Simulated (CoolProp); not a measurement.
A single-stage vapour-compression cycle with R1234ze(Z): evaporating at 320.15 K (dew point), condensing at 388.15 K (bubble point), superheat 0 K, subcooling 0 K, compressor efficiency 0.6, no pressure losses. Each further row changes one setting.

Values from CoolProp's reference Helmholtz-energy equation of state, Akasaka 2019.

```tsv
case	cooling COP	pressure ratio	discharge temperature (K)	refrigerating effect (kJ/kg)	volumetric capacity (kJ/m³)
as stated	___	5.13	401.3	90.0	1560
evaporating temperature 325.15 K	___	4.44	___	___	___
condensing temperature 383.15 K	1.92	___	395.9	98.5	1710
subcooling 5 K	1.82	5.13	401.3	98.7	1710
superheat 10 K	1.73	5.13	411.1	99.8	1650
compressor efficiency 0.5	1.38	5.13	___	90.0	1560
```

### Question
What belongs in the gaps?

### Answer

- as stated, cooling COP: 1.66
- evaporating temperature 325.15 K, cooling COP: 1.89
- evaporating temperature 325.15 K, discharge temperature (K): 400.1
- evaporating temperature 325.15 K, refrigerating effect (kJ/kg): 93.2
- evaporating temperature 325.15 K, volumetric capacity (kJ/m³): 1870
- condensing temperature 383.15 K, pressure ratio: 4.64
- compressor efficiency 0.5, discharge temperature (K): 409.5
